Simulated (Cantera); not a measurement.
Mixture: C2H4 : O2 : N2 = 1 : 5.66 : 21.3 (molar parts), equivalence ratio 0.53, at 24000 Torr, adiabatic and at constant pressure. Ignition delay is the time to a rise of 400 K.

Detailed kinetics in Cantera: GRI-Mech 3.0 (53 species, 325 reactions). GRI-Mech 3.0 was tuned for natural gas; its chemistry of ethylene as a main component is partial and can be far from experiment. The pressure lies above the range GRI-Mech 3.0 was tuned for (to about 10 atm).

Question: What does this change do: pressure from 24000 Torr to 3750 Torr?

Answer: 
```tsv
quantity	before	after
delay at 1175 K	1.79 ms	1.29 ms
delay at 1275 K	0.263 ms	0.119 ms
delay at 1375 K	42.9 µs	26.4 µs
delay at 1475 K	8.82 µs	12.4 µs
delay at 1575 K	2.78 µs	7.50 µs
delay at 1675 K	1.37 µs	5.09 µs
apparent activation energy between 1475 and 1675 K	190 kJ/mol	92 kJ/mol
```

Question: What does this change do: pressure from 24000 Torr to 15800 Torr?

Answer: 
```csv
quantity,before,after
delay at 1175 K,1.79 ms,1.97 ms
delay at 1275 K,0.263 ms,0.241 ms
delay at 1375 K,42.9 µs,36.3 µs
delay at 1475 K,8.82 µs,7.75 µs
delay at 1575 K,2.78 µs,3.07 µs
delay at 1675 K,1.37 µs,1.72 µs
apparent activation energy between 1475 and 1675 K,190 kJ/mol,150 kJ/mol
```

Question: What does this change do: pressure from 24000 Torr to 1050 Torr?

Answer: 
```csv
quantity,before,after
delay at 1175 K,1.79 ms,0.641 ms
delay at 1275 K,0.263 ms,0.122 ms
delay at 1375 K,42.9 µs,57.0 µs
delay at 1475 K,8.82 µs,34.0 µs
delay at 1575 K,2.78 µs,22.8 µs
delay at 1675 K,1.37 µs,16.3 µs
apparent activation energy between 1475 and 1675 K,190 kJ/mol,76 kJ/mol
```
